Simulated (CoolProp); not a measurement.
A single-stage vapour-compression cycle with the fluid: evaporating at 197.15 K (dew point), condensing at 217.15 K (bubble point), superheat 0 K, subcooling 0 K, compressor efficiency 0.8, no pressure losses. The same conditions are run with several fluids, on thermodynamics alone (safety and materials aside).

Computed with CoolProp (reference Helmholtz-energy equation of state of each fluid (R115: Lemmon 2016; ethane: Bücker 2006; CH2F2 (R32): Tillner-Roth 1997; CHF3 (R23): Penoncello 2003; propylene: Lemmon 2013; hydrogen sulfide: Lemmon 2006)).

| fluid | cooling COP | pressure ratio | discharge temperature (K) | refrigerating effect (kJ/kg) | volumetric capacity (kJ/m³) |
|---|---|---|---|---|---|
| R115 | 7.30 | 3.29 | 225.8 | (withheld) | 155 |
| ethane | 7.18 | 2.32 | 240.5 | 421 | 1550 |
| CH2F2 (R32) | 7.12 | (withheld) | 268.2 | 375 | 297 |
| CHF3 (R23) | 7.13 | 2.63 | 245.8 | 209 | 1330 |
| propylene | (withheld) | 3.03 | (withheld) | 426 | 249 |
| hydrogen sulfide | 7.12 | 2.95 | (withheld) | 524 | 469 |

What belongs in the gaps?


- R115, refrigerating effect (kJ/kg): 120
- CH2F2 (R32), pressure ratio: 3.30
- propylene, cooling COP: 7.32
- propylene, discharge temperature (K): 244.4
- hydrogen sulfide, discharge temperature (K): 272.5
